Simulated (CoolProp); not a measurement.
R1123 at 236.67 K and 0.197 MPa is compressed adiabatically to 0.492 MPa with isentropic efficiency 0.85. Each further row changes one setting.

Model: reference Helmholtz-energy equation of state, Akasaka 2020, in CoolProp.

| case | work (kJ/kg) | final temperature (K) | final density (kg/m³) |
|---|---|---|---|
| as stated | ? | ? | ? |
| efficiency 1 | ? | 270.1 | ? |
| efficiency 0.65 | ? | ? | ? |

Complete the blanks.


- as stated, work (kJ/kg): 25.9
- as stated, final temperature (K): 274.6
- as stated, final density (kg/m³): 19.1
- efficiency 1, work (kJ/kg): 22.0
- efficiency 1, final density (kg/m³): 19.5
- efficiency 0.65, work (kJ/kg): 33.8
- efficiency 0.65, final temperature (K): 283.7
- efficiency 0.65, final density (kg/m³): 18.3
